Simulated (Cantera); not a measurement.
Input (Python, Cantera) and output of one run.

```python
import numpy as np
import cantera as ct

gas_names = """
    F FO FO2 F2 F2O H HF HOF HO2 H2 H2F2 H2O H2O2 H3F3 H4F4 H5F5 H6F6 H7F7 O OH O2 O3 Sr SrF SrF2 SrO
    SrOH SrO2H2
""".split()
cond_names = """
    H2O(s) H2O(L) Sr(a) Sr(b) Sr(L) SrF2(s) SrF2(L) SrO(s) SrO(L) SrO2H2(s) SrO2H2(L)
""".split()


# ... load() reads the species with a 1 bar reference pressure and builds the phases ...
atoms = {
    'SrF2': {'Sr': 1, 'F': 2},
    'H2O': {'H': 2, 'O': 1},
    'H2': {'H': 2},
}
top_T = {}  # K; cautious upper limits of use, not melting points


# ... equilibrate(T, P, feed) seeds the gas with the atoms and calls Mixture.equilibrate('TP', solver="vcs", rtol=1e-11, max_steps=5000) ...
results = []
feed = {'SrF2': 1, 'H2O': 8.8, 'H2': 48}  # mol
for P in [0.1, 0.72, 5.2, 37, 270, 1900, 14000, 100000]:
    for T in [800, 900, 1000, 1100, 1200, 1300, 1400, 1500, 1600, 1700, 1800]:
        mix = equilibrate(T, P, feed)
        results.append((T, P, feed, dict(zip(mix.species_names, mix.species_moles))))

for T, P, feed, n in results:
    print(f"{T:7g} {P:10.4g}  " + (" + ".join(c for c in cond_names if n.get(c, 0) > 1e-12) or "gas only"))
```

Result:

```
    800        0.1  SrF2(s) + SrO(s)
    900        0.1  SrF2(s) + SrO(s)
   1000        0.1  SrF2(s) + SrO(s)
   1100        0.1  SrF2(s) + SrO(s)
   1200        0.1  SrO(s)
   1300        0.1  SrO(s)
   1400        0.1  SrO(s)
   1500        0.1  SrO(s)
   1600        0.1  SrO(s)
   1700        0.1  gas only
   1800        0.1  gas only
    800       0.72  SrF2(s) + SrO(s)
    900       0.72  SrF2(s) + SrO(s)
   1000       0.72  SrF2(s) + SrO(s)
   1100       0.72  SrF2(s) + SrO(s)
   1200       0.72  SrF2(s) + SrO(s)
   1300       0.72  SrO(s)
   1400       0.72  SrO(s)
   1500       0.72  SrO(s)
   1600       0.72  SrO(s)
   1700       0.72  SrO(s)
   1800       0.72  gas only
    800        5.2  SrF2(s) + SrO(s)
    900        5.2  SrF2(s) + SrO(s)
   1000        5.2  SrF2(s) + SrO(s)
   1100        5.2  SrF2(s) + SrO(s)
   1200        5.2  SrF2(s) + SrO(s)
   1300        5.2  SrO(s)
   1400        5.2  SrO(s)
   1500        5.2  SrO(s)
   1600        5.2  SrO(s)
   1700        5.2  SrO(s)
   1800        5.2  SrO(s)
    800         37  SrF2(s) + SrO(s)
    900         37  SrF2(s) + SrO(s)
   1000         37  SrF2(s) + SrO(s)
   1100         37  SrF2(s) + SrO(s)
   1200         37  SrF2(s) + SrO(s)
   1300         37  SrF2(s) + SrO(s)
   1400         37  SrO(s)
   1500         37  SrO(s)
   1600         37  SrO(s)
   1700         37  SrO(s)
   1800         37  SrO(s)
    800        270  SrF2(s) + SrO(s)
    900        270  SrF2(s) + SrO(s)
   1000        270  SrF2(s) + SrO(s)
   1100        270  SrF2(s) + SrO(s)
   1200        270  SrF2(s) + SrO(s)
   1300        270  SrF2(s) + SrO(s)
   1400        270  SrF2(s) + SrO(s)
   1500        270  SrO(s)
   1600        270  SrO(s)
   1700        270  SrO(s)
   1800        270  SrO(s)
    800       1900  SrF2(s) + SrO(s)
    900       1900  SrF2(s) + SrO(s)
   1000       1900  SrF2(s) + SrO(s)
   1100       1900  SrF2(s) + SrO(s)
   1200       1900  SrF2(s) + SrO(s)
   1300       1900  SrF2(s) + SrO(s)
   1400       1900  SrF2(s) + SrO(s)
   1500       1900  SrF2(s) + SrO(s)
   1600       1900  SrF2(s) + SrO(s)
   1700       1900  SrO(s)
   1800       1900  SrO(s)
    800    1.4e+04  SrF2(s) + SrO(s)
    900    1.4e+04  SrF2(s) + SrO(s)
   1000    1.4e+04  SrF2(s) + SrO(s)
   1100    1.4e+04  SrF2(s) + SrO(s)
   1200    1.4e+04  SrF2(s) + SrO(s)
   1300    1.4e+04  SrF2(s) + SrO(s)
   1400    1.4e+04  SrF2(s) + SrO(s)
   1500    1.4e+04  SrF2(s) + SrO(s)
   1600    1.4e+04  SrF2(s) + SrO(s)
   1700    1.4e+04  SrF2(s) + SrO(s)
   1800    1.4e+04  SrO(s)
    800      1e+05  SrF2(s) + SrO2H2(L)
    900      1e+05  SrF2(s) + SrO(s)
   1000      1e+05  SrF2(s) + SrO(s)
   1100      1e+05  SrF2(s) + SrO(s)
   1200      1e+05  SrF2(s) + SrO(s)
   1300      1e+05  SrF2(s) + SrO(s)
   1400      1e+05  SrF2(s) + SrO(s)
   1500      1e+05  SrF2(s) + SrO(s)
   1600      1e+05  SrF2(s) + SrO(s)
   1700      1e+05  SrF2(s) + SrO(s)
   1800      1e+05  SrF2(L) + SrO(s)
```

These are equilibrium values from Cantera (NASA tables, ideal gas, pure condensed phases), not measurements of a reactor. Mutual solubility and eutectic melting of coexisting phases are not modelled.
